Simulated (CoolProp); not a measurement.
A single-stage vapour-compression cycle with the fluid: evaporating at 307.15 K (dew point), condensing at 360.15 K (bubble point), superheat 2 K, subcooling 2 K, compressor efficiency 0.65, no pressure losses. The same conditions are run with several fluids, on thermodynamics alone (safety and materials aside).

Computed with CoolProp (reference Helmholtz-energy equation of state of each fluid (n-perfluoropentane: Gao 2022; c-C4F8 (RC318): Platzer 1990; R123: Younglove 1994; diethyl ether: Thol 2014; 1,2-dichloroethane: Thol 2015; chloromethane (R40): Thol 2014)). The equations of Platzer and Polt are older, rougher fits.

| fluid | cooling COP | pressure ratio | discharge temperature (K) | refrigerating effect (kJ/kg) | volumetric capacity (kJ/m³) |
|---|---|---|---|---|---|
| n-perfluoropentane | 1.95 | 4.73 | 360.1 | 33.7 | … |
| c-C4F8 (RC318) | 1.92 | 3.79 | 360.2 | … | 1440 |
| R123 | 2.98 | 4.61 | 370.9 | … | 903 |
| diethyl ether | 2.92 | 4.82 | 362.7 | … | 710 |
| 1,2-dichloroethane | 3.33 | … | 407.4 | 284 | 175 |
| chloromethane (R40) | 2.97 | 3.40 | 423.2 | 275 | 4590 |

Task: Complete the blanks.

Result: 
- n-perfluoropentane, volumetric capacity (kJ/m³): 483
- c-C4F8 (RC318), refrigerating effect (kJ/kg): 39.4
- R123, refrigerating effect (kJ/kg): 114
- diethyl ether, refrigerating effect (kJ/kg): 236
- 1,2-dichloroethane, pressure ratio: 7.09

The compression ends wet for: n-perfluoropentane; c-C4F8 (RC318).
